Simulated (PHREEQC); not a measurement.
## Geothermal or formation water

Model water analysis in mmol/kgw, 55 °C, pH 6.74:

| constituent | mmol/kgw |
|---|---|
| Na | 360 |
| K | 26.7 |
| Ca | 58.2 |
| Mg | 17.7 |
| Cl | 517 |
| S(6) | 12.9 |
| Alkalinity (meq/kgw) | 0.00209 |
| Ba | 0.02 |

Cl is adjusted to close the charge balance.
Valence states are taken as typed.

All values are PHREEQC results (Pitzer model, pitzer.dat), not measurements.

No solid was allowed to form.

Q: Predict the activity of water, osmotic coefficient.

A: activity of water 0.984; osmotic coefficient 0.904.

Q: In which forms is C present?

A: HCO3- 83 %, CO2 17 % of the C.

The solution is supersaturated, for example in Barite, so a real one may precipitate; this is no full list. At this temperature some constants are extrapolated from 25 °C, and those without enthalpy data are left unchanged.
